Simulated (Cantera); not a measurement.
# Adiabatic ignition

An adiabatic, constant-volume homogeneous reactor starts with 8.65 % C2H4, 10.4 % O2, 81.0 % N2, at 1400 K and 1.48 atm.

Cantera simulation using GRI-Mech 3.0 (53 species, 325 reactions); the numbers are that mechanism's predictions, not measurements. GRI-Mech 3.0 was tuned for natural gas; its chemistry of ethylene as a main component is partial and can be far from experiment.

```
t (s)     T (K)  P (bar)   x C2H4     x O2     x HCO    x CH2O    x C2H       x H      x CO
--------  -----  -------  -------  -------  --------  --------  -------  --------  --------
2.00e-6    1400     1.50   0.0865    0.104  4.38e-11  3.23e-10   <1e-12  4.57e-10  7.80e-10
5.34e-6    1400     1.50   0.0865    0.104  2.26e-10   3.24e-9   <1e-12   2.40e-9   8.45e-9
1.43e-5    1400     1.50   0.0865    0.104   6.18e-9   1.24e-7   <1e-12   6.59e-8   3.29e-7
3.81e-5    1460     1.57   0.0764   0.0939  0.000113   0.00196  1.55e-7  0.000625   0.00546
0.000102   2433     2.92  1.81e-5  8.84e-7   8.60e-7   1.00e-5  2.55e-5   0.00255     0.113
0.000271   2427     2.96  7.56e-6  3.88e-7   5.05e-7   4.04e-6  1.18e-5   0.00286     0.128
0.000725   2421     2.99  1.09e-6  2.24e-7   2.92e-7   8.92e-7  2.30e-6   0.00312     0.140
0.00194    2417     3.00  7.04e-9  1.92e-7   2.35e-7   3.90e-8  2.98e-8   0.00331     0.144
0.00517    2417     3.00   <1e-12  2.11e-7   2.45e-7   2.13e-8   <1e-12   0.00351     0.145
0.0138     2418     3.00   <1e-12  2.14e-7   2.46e-7   2.13e-8   <1e-12   0.00353     0.145
0.0368     2418     3.00   <1e-12  2.15e-7   2.46e-7   2.13e-8   <1e-12   0.00353     0.145
0.0984     2418     3.00   <1e-12  2.15e-7   2.46e-7   2.13e-8   <1e-12   0.00353     0.145
0.263      2418     3.00   <1e-12  2.15e-7   2.46e-7   2.13e-8   <1e-12   0.00353     0.145
0.701      2418     3.00   <1e-12  2.15e-7   2.46e-7   2.13e-8   <1e-12   0.00353     0.145
1.87       2418     3.00   <1e-12  2.15e-7   2.46e-7   2.13e-8   <1e-12   0.00353     0.145
5.00       2418     3.00   <1e-12  2.15e-7   2.46e-7   2.13e-8   <1e-12   0.00353     0.145
```
x: mole fraction; the columns are a selection and need not sum to one.

The time of steepest temperature rise comes out as 43.2 µs and the temperature at 5.00 s is 2418 K. The equilibrium temperature is 2418 K, the x(C2H4) at 5.00 s is <1e-12 (gas-phase equilibrium <1e-12) and the x(O2) at 5.00 s comes out as 2.15e-7 (gas-phase equilibrium 2.15e-7). The x(HCO) at 5.00 s is 2.46e-7 (gas-phase equilibrium 2.46e-7).
